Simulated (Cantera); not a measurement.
Standard-state values (1 bar) from the NASA 1993 polynomials, evaluated with Cantera. Values are per mole of reaction as written; species without (g) are pure solids or liquids, kept so even where they would boil at 1 bar.

4 LiOH + O2(g) = 2 Li2O + 4 OH(g), with ΔH° = 899.8 kJ and ΔS° = 433.9 J/K at 300 K.

### Question
How far is the shortcut ΔG° ≈ ΔH°(300 K) − T·ΔS°(300 K) from the full temperature-dependent value at 2273, 2298, 2323, 2348, 2373 K?

### Answer
```tsv
T (K)	shortcut (kJ)	full (kJ)	difference (kJ)	difference in log10 K	condensed phases
2273	-86.5	179.7	-266.2	6.12	LiOH(l), Li2O(l)
2298	-97.4	172.7	-270.0	6.14	LiOH(l), Li2O(l)
2323	-108.2	165.6	-273.8	6.16	LiOH(l), Li2O(l)
2348	-119.1	158.6	-277.7	6.18	LiOH(l), Li2O(l)
2373	-129.9	151.6	-281.5	6.20	LiOH(l), Li2O(l)
```
The shortcut ignores heat capacities and the phase changes listed.
